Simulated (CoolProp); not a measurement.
Properties of CF3OCH3 (HFE-143m) along the isobar 7.2 MPa.

The numbers come from the reference Helmholtz-energy equation of state, Akasaka 2012 in CoolProp.

```
T (°C)          phase  density (kg/m³)  cp (kJ/(kg K))  Joule-Thomson coefficient (K/MPa)
------  -------------  ---------------  --------------  ---------------------------------
5.15           liquid             1181           1.374                                ___
19.35          liquid             1142           1.404                            -0.1738
33.55          liquid             1101           1.439                            -0.1063
47.65          liquid             1057             ___                           -0.01701
61.85          liquid             1010             ___                             0.1068
76.05          liquid            957.1             ___                             0.2849
90.15          liquid            897.6           1.685                                ___
104.35         liquid            827.1           1.813                                ___
118.55  supercritical            739.9           2.023                              1.795
132.65  supercritical            626.9             ___                              3.312
146.85  supercritical            497.3           2.385                              5.149
```

What belongs in the gaps?


- 5.15, Joule-Thomson coefficient (K/MPa): -0.2260
- 47.65, cp (kJ/(kg K)): 1.481
- 61.85, cp (kJ/(kg K)): 1.532
- 76.05, cp (kJ/(kg K)): 1.597
- 90.15, Joule-Thomson coefficient (K/MPa): 0.5531
- 104.35, Joule-Thomson coefficient (K/MPa): 0.9941
- 132.65, cp (kJ/(kg K)): 2.338
